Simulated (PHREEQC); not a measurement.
Predominance of Ca at 40 °C: total Ca 7e-05 mol/kgw, in an inert sodium salt; pH is set by adding NaOH or an inert acid, and the ionic strength runs from 0.010 to 0.33 mol/kgw over the map. No CO2 enters from the air. The second axis is log10 of total P in mol/kgw; Ca is present as Ca, under 0.21 atm of O2. Only these solids could form: Portlandite, Hydroxyapatite.  Each point names the form that holds most of the Ca.

Equilibrium calculation in PHREEQC: ion-association model, wateq4f.dat.

```
log total P | pH from 1 to 9 in steps of 0.67
  -1.2 | A A A A A A A A A C B B B
 -1.62 | A A A A A A A A A C B B B
 -2.03 | A A A A A A A A A B B B B
 -2.45 | A A A A A A A A A A B B B
 -2.87 | A A A A A A A A A A B B B
 -3.28 | A A A A A A A A A A B B B
  -3.7 | A A A A A A A A A A B B B
 -4.12 | A A A A A A A A A A A B B
 -4.53 | A A A A A A A A A A A A B
 -4.95 | A A A A A A A A A A A A A
 -5.37 | A A A A A A A A A A A A A
 -5.78 | A A A A A A A A A A A A A
  -6.2 | A A A A A A A A A A A A A
```

Key: A = Ca+2, B = Hydroxyapatite (solid), C = CaHPO4 (aq).

Phases and species missing from the database can't appear, and slow reactions may keep a real system off this map. H3PO4, which wateq4f.dat lacks, is added to it with the constant of phreeqc.dat. At this temperature some constants are extrapolated from 25 °C, and those without enthalpy data are left unchanged.
